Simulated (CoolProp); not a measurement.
A single-stage vapour-compression cycle with the fluid: evaporating at 195.15 K (dew point), condensing at 223.15 K (bubble point), superheat 8 K, subcooling 2 K, compressor efficiency 0.85, no pressure losses. The same conditions are run with several fluids, on thermodynamics alone (safety and materials aside).

Model: reference Helmholtz-energy equation of state of each fluid (ethylene: Smukala 2000; fluoroethane (R161): Wu 2012; R22: Kamei 1995; CHF3 (R23): Penoncello 2003; CH2F2 (R32): Tillner-Roth 1997; R125: Lemmon 2005), in CoolProp.

```csv
fluid,cooling COP,pressure ratio,discharge temperature (K),refrigerating effect (kJ/kg),volumetric capacity (kJ/m³)
ethylene,4.98,2.86,267.3,385,2560
fluoroethane (R161),5.24,[?],279.1,423,122
R22,[?],5.39,280.8,232,143
CHF3 (R23),5.11,3.77,269.9,[?],1140
CH2F2 (R32),5.05,5.14,300.5,[?],250
R125,5.33,5.18,248.8,156,200
```

Problem. What belongs in the gaps?

Solution. 
- fluoroethane (R161), pressure ratio: 5.49
- R22, cooling COP: 5.21
- CHF3 (R23), refrigerating effect (kJ/kg): 208
- CH2F2 (R32), refrigerating effect (kJ/kg): 374
